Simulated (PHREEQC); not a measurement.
A PHREEQC input (ion-association model, phreeqc.dat):

```
SOLUTION 1
  temp 20
  units mg/dL
  pH 6.24
  pe 0.6
  Na 4.11
  K 0.582
  Ca 1.28
  Mg 1.32
  Cl 3
  S(6) 9.68 as SO4
  Alkalinity 5.55 as HCO3
  Si 0.181 as SiO2
  Br 0.366
  Sr 0.00854
END
USE solution 1
EQUILIBRIUM_PHASES 1
  Celestite 0 0
  CO2(g) -3.4 10
END
```

It stops with these messages:

```
ERROR: Calculations terminating due to input errors.
```

The fault: a unit that the program doesn't know. The line should read `units mg/L` where the input has `units mg/dL`. With the mend the run ends at pH 7.13 and ionic strength 0.000556 mol/kgw.
